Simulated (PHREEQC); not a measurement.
Part of a PHREEQC output (ion-association model, wateq4f.dat) (species under 1e-09 mol/kgw left out):

```
Initial solution 1.

-----------------------------Solution composition------------------------------

	Elements           Molality       Moles

	Cl                1.820e-02   1.820e-02
	Na                1.740e-02   1.740e-02
	Ni                9.100e-03   9.100e-03
	S(6)              2.087e-01   2.087e-01
	Zn                2.000e-01   2.000e-01

----------------------------Description of solution----------------------------

                                       pH  =   5.155      Charge balance
                                       pe  =   4.000
                        Activity of water  =   0.995
                 Ionic strength (mol/kgw)  =   3.929e-01
                       Mass of water (kg)  =   1.000e+00
                 Total alkalinity (eq/kg)  =  -1.416e-15
                       Temperature (°C)  =  54.00
                  Electrical balance (eq)  =  -3.275e-13
 Percent error, 100*(Cat-|An|)/(Cat+|An|)  =  -0.00
                               Iterations  =   7
                                  Total H  = 1.110125e+02
                                  Total O  = 5.634105e+01

----------------------------Distribution of species----------------------------

                                               Log       Log       Log    mole V
   Species          Molality    Activity  Molality  Activity     Gamma  cm³/mol

   H+              9.158e-06   6.991e-06    -5.038    -5.155    -0.117      0.00
   OH-             1.490e-08   9.508e-09    -7.827    -8.022    -0.195     (0)
   H2O             5.551e+01   9.948e-01     1.744    -0.002     0.000     18.27
Cl            1.820e-02
   Cl-             1.523e-02   9.851e-03    -1.817    -2.006    -0.189     (0)
   ZnCl+           2.879e-03   1.885e-03    -2.541    -2.725    -0.184     (0)
   NiCl+           4.572e-05   3.281e-05    -4.340    -4.484    -0.144     (0)
   ZnCl2           1.975e-05   2.162e-05    -4.704    -4.665     0.039     (0)
   NiCl2           1.072e-06   1.173e-06    -5.970    -5.931     0.039     (0)
   ZnOHCl          9.397e-07   1.029e-06    -6.027    -5.988     0.039     (0)
   ZnCl3-          4.278e-07   2.800e-07    -6.369    -6.553    -0.184     (0)
   ZnCl4-2         7.809e-09   1.705e-09    -8.107    -8.768    -0.661     (0)
Na            1.740e-02
   Na+             1.609e-02   1.127e-02    -1.794    -1.948    -0.155     (0)
   NaSO4-          1.313e-03   9.107e-04    -2.882    -3.041    -0.159     (0)
Ni            9.100e-03
   Ni+2            5.001e-03   1.326e-03    -2.301    -2.878    -0.577     (0)
   NiSO4           4.042e-03   4.425e-03    -2.393    -2.354     0.039     (0)
   NiCl+           4.572e-05   3.281e-05    -4.340    -4.484    -0.144     (0)
   Ni(SO4)2-2      9.737e-06   2.581e-06    -5.012    -5.588    -0.577     (0)
   NiCl2           1.072e-06   1.173e-06    -5.970    -5.931     0.039     (0)
   NiOH+           2.327e-07   1.670e-07    -6.633    -6.777    -0.144     (0)
S(6)          2.087e-01
   ZnSO4           7.931e-02   8.682e-02    -1.101    -1.061     0.039     (0)
   SO4-2           6.476e-02   1.364e-02    -1.189    -1.865    -0.677     (0)
   Zn(SO4)2-2      2.962e-02   7.851e-03    -1.528    -2.105    -0.577     (0)
   NiSO4           4.042e-03   4.425e-03    -2.393    -2.354     0.039     (0)
   NaSO4-          1.313e-03   9.107e-04    -2.882    -3.041    -0.159     (0)
   HSO4-           2.782e-05   1.863e-05    -4.556    -4.730    -0.174     (0)
   Ni(SO4)2-2      9.737e-06   2.581e-06    -5.012    -5.588    -0.577     (0)
Zn            2.000e-01
   Zn+2            8.814e-02   2.216e-02    -1.055    -1.654    -0.600     (0)
   ZnSO4           7.931e-02   8.682e-02    -1.101    -1.061     0.039     (0)
   Zn(SO4)2-2      2.962e-02   7.851e-03    -1.528    -2.105    -0.577     (0)
   ZnCl+           2.879e-03   1.885e-03    -2.541    -2.725    -0.184     (0)
   ZnOH+           3.578e-05   2.567e-05    -4.446    -4.591    -0.144     (0)
   ZnCl2           1.975e-05   2.162e-05    -4.704    -4.665     0.039     (0)
   ZnOHCl          9.397e-07   1.029e-06    -6.027    -5.988     0.039     (0)
   ZnCl3-          4.278e-07   2.800e-07    -6.369    -6.553    -0.184     (0)
   ZnCl4-2         7.809e-09   1.705e-09    -8.107    -8.768    -0.661     (0)
   Zn(OH)2         5.161e-09   5.649e-09    -8.287    -8.248     0.039     (0)

------------------------------Saturation indices-------------------------------

  Phase               SI** log IAP   log K(327 K,   1 atm)

  Bianchite        -1.76     -3.53   -1.78  ZnSO4:6H2O
  Bunsenite        -3.46      7.43   10.90  NiO
  Goslarite        -1.79     -3.54   -1.75  ZnSO4:7H2O
  H2(g)           -18.31    -21.58   -3.26  H2
  H2O(g)           -0.83     -0.00    0.83  H2O
  Halite           -5.60     -3.95    1.64  NaCl
  Mirabilite       -5.90     -5.78    0.12  Na2SO4:10H2O
  Morenosite       -2.59     -4.76   -2.17  NiSO4:7H2O
  Ni(OH)2          -5.35      7.43   12.78  Ni(OH)2
  Ni4(OH)6SO4     -14.46     17.54   32.00  Ni4(OH)6SO4
  O2(g)           -37.66    -40.70   -3.05  O2
  Retgersite       -2.79     -4.76   -1.97  NiSO4:6H2O
  Thenardite       -5.55     -5.76   -0.22  Na2SO4
  Zincite(c)       -1.07      8.65    9.72  ZnO
  Zincosite        -5.28     -3.52    1.76  ZnSO4
  Zn(OH)2-a        -3.80      8.65   12.45  Zn(OH)2
  Zn(OH)2-b        -3.10      8.65   11.75  Zn(OH)2
  Zn(OH)2-c        -3.55      8.65   12.20  Zn(OH)2
  Zn(OH)2-e        -2.85      8.65   11.50  Zn(OH)2
  Zn(OH)2-g        -3.06      8.65   11.71  Zn(OH)2
  Zn2(OH)2SO4      -2.37      5.13    7.50  Zn2(OH)2SO4
  Zn2(OH)3Cl       -5.06     10.14   15.20  Zn2(OH)3Cl
  Zn3O(SO4)2      -13.38      1.61   14.99  ZnO:2ZnSO4
  Zn4(OH)6SO4      -5.96     22.44   28.40  Zn4(OH)6SO4
  Zn5(OH)8Cl2      -9.56     28.94   38.50  Zn5(OH)8Cl2
  ZnCl2           -11.56     -5.67    5.89  ZnCl2
  ZnMetal         -33.02     -9.65   23.37  Zn
  ZnO(a)           -2.66      8.65   11.31  ZnO
  ZnSO4:H2O        -2.26     -3.52   -1.26  ZnSO4:H2O

**For a gas, SI = log10(fugacity). Fugacity = pressure * phi / 1 atm.
  For ideal gases, phi = 1.
```

Task: What share of the Zn does its main species hold, and what mean charge does dissolved Zn carry?

Result: Zn+2 holds 44 % of the Zn; over all its species the charge per Zn is 0.60.

This is a speciation only: nothing precipitates in the calculation. Complexes and solids missing from the database can't appear. Constants without temperature data keep their 25 °C values here. Rows of some solids may be left out of the saturation table. The pe isn't typed and stays at its default of 4, so the indices of metals, sulfur and redox gases mean little. Solids whose constants lack an enthalpy keep their 25 °C log K in the table.
